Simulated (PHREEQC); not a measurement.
0.02 g of hydrous ferric oxide (600 m²/g; 0.2 weak and 0.005 strong sites per Fe, Dzombak-Morel constants, diffuse double layer) in 1 kg of water with 0.005 mol/kgw of an inert sodium salt and 5.2e-07 mol/kgw Na2SO4 and 2.5e-05 mol/kgw CdCl2, at 25 °C; the pH is set by adding NaOH or the inert anion's acid. Oxygen alone is held at its pressure in air (log pO2 = -0.68). CO2 from the air is kept out. No solid was allowed to form.

Base run: PHREEQC, ion-association model, wateq4f.dat. Each further column changes one thing. The table gives Cd sorbed (%).

```
pH     base  no electrostatic term (-no_edl)  background salt from 0.005 to 0.0005 mol/kgw  oxide from 0.02 to 0.1 g/kgw  2.3e-05 mol/kgw MgCl2 added
-----  ----  -------------------------------  --------------------------------------------  ----------------------------  ---------------------------
4       0.0                              0.0                                           0.0                           0.0                          0.0
4.67    0.0                              0.0                                           0.0                           0.0                          0.0
6       1.5                              3.4                                           1.5                           7.1                          1.5
6.67    4.6                                ?                                           4.6                          21.8                            ?
7.33   12.2                             30.9                                          12.8                          47.3                         12.1
8.67   68.0                             86.9                                          68.9                          99.4                            ?
9.33   83.1                             92.0                                          83.4                         100.0                         77.9
10     88.7                                ?                                          88.8                         100.0                         78.8
11.33  87.6                             19.5                                          88.6                         100.0                            ?
12     81.3                                ?                                          82.6                         100.0                         18.4
```

Q: Some entries are withheld; supply them.

A: 
- 6.67, no electrostatic term (-no_edl): 7.7
- 6.67, 2.3e-05 mol/kgw MgCl2 added: 4.5
- 8.67, 2.3e-05 mol/kgw MgCl2 added: 65.8
- 10, no electrostatic term (-no_edl): 89.8
- 11.33, 2.3e-05 mol/kgw MgCl2 added: 39.9
- 12, no electrostatic term (-no_edl): 5.0

In at least one series the solution becomes supersaturated in solids that the run did not let form, among them Cd(OH)2.
